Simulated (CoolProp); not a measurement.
A single-stage vapour-compression cycle with the fluid: evaporating at 292.15 K (dew point), condensing at 357.15 K (bubble point), superheat 8 K, subcooling 0 K, compressor efficiency 0.75, no pressure losses. The same conditions are run with several fluids, on thermodynamics alone (safety and materials aside).

Model: reference Helmholtz-energy equation of state of each fluid (n-butane: Bücker 2006; R123: Younglove 1994; R1234ze(Z): Akasaka 2019; R21: Platzer 1990; n-perfluorobutane: Gao 2022; R227EA: Lemmon 2016), in CoolProp. The equations of Platzer and Polt are older, rougher fits.

### Question
Rank n-butane, R123, R1234ze(Z), R21, n-perfluorobutane, R227EA by cooling COP, highest first.

### Answer
R21 (2.65), R123 (2.50), R1234ze(Z) (2.40), n-butane (2.28), R227EA (1.38), n-perfluorobutane (0.968)

```csv
fluid,pressure ratio,discharge temperature (K),refrigerating effect (kJ/kg),volumetric capacity (kJ/m³)
n-butane,5.48,364.4,211,1050
R123,7.43,371.1,111,509
R1234ze(Z),6.58,374.5,128,890
R21,6.35,409.3,168,1070
n-perfluorobutane,5.75,357.1,18.6,422
R227EA,5.37,357.9,36.9,1060
```

The compression ends wet for: n-perfluorobutane.
